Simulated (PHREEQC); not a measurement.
PHREEQC input (Pitzer model, pitzer.dat):

```
SOLUTION 1
  temp 25
  units mmol/kgw
  pH 7 charge
  S(6) 33
  C(4) 1.8
END
```

Output (species under 1e-12 mol/kgw left out):

```
Initial solution 1.

-----------------------------Solution composition------------------------------

	Elements           Molality       Moles

	C(4)              1.800e-03   1.800e-03
	S(6)              3.300e-02   3.300e-02

----------------------------Description of solution----------------------------

                                       pH  =   1.433      Charge balance
                                       pe  =   4.000
    Specific Conductance (µS/cm,  25°C)  = 16158
                        Density (g/cm³)  =   0.99927
                               Volume (L)  =   1.00405
                        Activity of water  =   0.999
                 Ionic strength (mol/kgw)  =   5.827e-02
                       Mass of water (kg)  =   1.000e+00
                 Total alkalinity (eq/kg)  =  -6.600e-02
                       Total CO2 (mol/kg)  =   1.800e-03
                       Temperature (°C)  =  25.00
                  Electrical balance (eq)  =  -6.218e-13
 Percent error, 100*(Cat-|An|)/(Cat+|An|)  =  -0.00
                               Iterations  =  17
                         Gamma iterations  =   4
                      Osmotic coefficient  =   0.90508
                         Density of water  =   0.99704
                                  Total H  = 1.110784e+02
                                  Total O  = 5.564182e+01

----------------------------Distribution of species----------------------------

                                                    MacInnes  MacInnes
                                MacInnes       Log       Log       Log    mole V
   Species          Molality    Activity  Molality  Activity     Gamma  cm³/mol

   H+              4.563e-02   3.688e-02    -1.341    -1.433    -0.093      0.00
   H2O             5.551e+01   9.987e-01     1.744    -0.001     0.000     18.07
C(4)          1.800e-03
   CO2             1.800e-03   1.803e-03    -2.745    -2.744     0.001     34.43
   HCO3-           2.864e-08   2.224e-08    -7.543    -7.653    -0.110     25.04
S(6)          3.300e-02
   HSO4-           2.037e-02   1.672e-02    -1.691    -1.777    -0.086     40.47
   SO4-2           1.263e-02   4.760e-03    -1.898    -2.322    -0.424     15.45

------------------------------Saturation indices-------------------------------

  Phase               SI** log IAP   log K(298 K,   1 atm)

  CO2(g)           -1.28     -2.74   -1.47  CO2
  H2O(g)           -1.50     -0.00    1.50  H2O

**For a gas, SI = log10(fugacity). Fugacity = pressure * phi / 1 atm.
  For ideal gases, phi = 1.
```

No solid was allowed to form. Rows of some solids may be left out of the saturation table. The pe isn't typed and stays at its default of 4, so the indices of metals, sulfur and redox gases mean little.
